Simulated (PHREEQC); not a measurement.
Part of a PHREEQC output (ion-association model, phreeqc.dat) (species under 1e-09 mol/kgw left out):

```
Initial solution 1.

-----------------------------Solution composition------------------------------

	Elements           Molality       Moles

	F                 1.015e-02   1.015e-02
	K                 4.500e-04   4.500e-04
	Si                7.500e-04   7.500e-04

----------------------------Description of solution----------------------------

                                       pH  =   2.644      Charge balance
                                       pe  =   4.000
    Specific Conductance (µS/cm,  25°C)  = 907
                        Density (g/cm³)  =   0.99719
                               Volume (L)  =   1.00305
                        Activity of water  =   1.000
                 Ionic strength (mol/kgw)  =   3.606e-03
                       Mass of water (kg)  =   1.000e+00
                 Total alkalinity (eq/kg)  =  -9.700e-03
                       Temperature (°C)  =  25.00
                  Electrical balance (eq)  =  -1.111e-13
 Percent error, 100*(Cat-|An|)/(Cat+|An|)  =  -0.00
                               Iterations  =  20
                                  Total H  = 1.110192e+02
                                  Total O  = 5.550623e+01

----------------------------Distribution of species----------------------------

                                               Log       Log       Log    mole V
   Species          Molality    Activity  Molality  Activity     Gamma  cm³/mol

   H+              2.410e-03   2.270e-03    -2.618    -2.644    -0.026      0.00
   H2O             5.551e+01   9.998e-01     1.744    -0.000     0.000     18.07
F             1.015e-02
   HF              4.282e-03   4.286e-03    -2.368    -2.368     0.000     12.50
   F-              1.345e-03   1.259e-03    -2.871    -2.900    -0.029     -1.29
   SiF6-2          7.464e-04   5.774e-04    -3.127    -3.239    -0.112     42.68
   HF2-            2.210e-05   2.071e-05    -4.656    -4.684    -0.028     22.09
K             4.500e-04
   K+              4.500e-04   4.213e-04    -3.347    -3.375    -0.029      9.03
Si            7.500e-04
   SiF6-2          7.464e-04   5.774e-04    -3.127    -3.239    -0.112     42.68
   H4SiO4          3.602e-06   3.605e-06    -5.443    -5.443     0.000     52.08

------------------------------Saturation indices-------------------------------

  Phase               SI** log IAP   log K(298 K,   1 atm)

  Chalcedony       -1.89     -5.44   -3.55  SiO2
  H2(g)           -13.34    -16.44   -3.10  H2
  H2O(g)           -1.50     -0.00    1.50  H2O
  O2(g)           -56.61    -59.50   -2.89  O2
  Quartz           -1.46     -5.44   -3.98  SiO2
  SiO2(a)          -2.73     -5.44   -2.71  SiO2

**For a gas, SI = log10(fugacity). Fugacity = pressure * phi / 1 atm.
  For ideal gases, phi = 1.
```

Q: What share of the F does its main species hold, and what mean charge does dissolved F carry?

A: SiF6-2 holds 44 % of the F; over all its species the charge per F is -0.28.

No solid was allowed to form. Complexes and solids missing from the database can't appear. SiF6-2 is the database's only silicon fluoride. Rows of some solids may be left out of the saturation table. The pe isn't typed and stays at its default of 4, so the indices of metals, sulfur and redox gases mean little. The printed conductance leaves out ions that have no diffusion coefficient in the database.
